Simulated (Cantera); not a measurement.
A perfectly stirred reactor is fed with 0.310 % C2H4, 2.72 % O2, 97.0 % N2, equivalence ratio 0.34, at 1.00 bar; it is held at 1550 K, and followed from long to short residence time.

Model: GRI-Mech 3.0 (53 species, 325 reactions), integrated in Cantera. GRI-Mech 3.0 was tuned for natural gas; its chemistry of ethylene as a main component is partial and can be far from experiment.

Task: Predict: x(C2H4) at τ = 12.0 s; x(O2) at τ = 12.0 s; x(CH2CO) at τ = 12.0 s; x(H2O) at τ = 12.0 s; x(C2H4) at τ = 71.0 ms; x(O2) at τ = 71.0 ms; x(CH2CO) at τ = 71.0 ms; x(H2O) at τ = 71.0 ms.

Result: 
```json
{
  "x(C2H4) at τ = 12.0 s": "1.46e-7",
  "x(O2) at τ = 12.0 s": "0.0178",
  "x(CH2CO) at τ = 12.0 s": "5.27e-8",
  "x(H2O) at τ = 12.0 s": "0.00619",
  "x(C2H4) at τ = 71.0 ms": "2.26e-6",
  "x(O2) at τ = 71.0 ms": "0.0179",
  "x(CH2CO) at τ = 71.0 ms": "1.56e-6",
  "x(H2O) at τ = 71.0 ms": "0.00607"
}
```
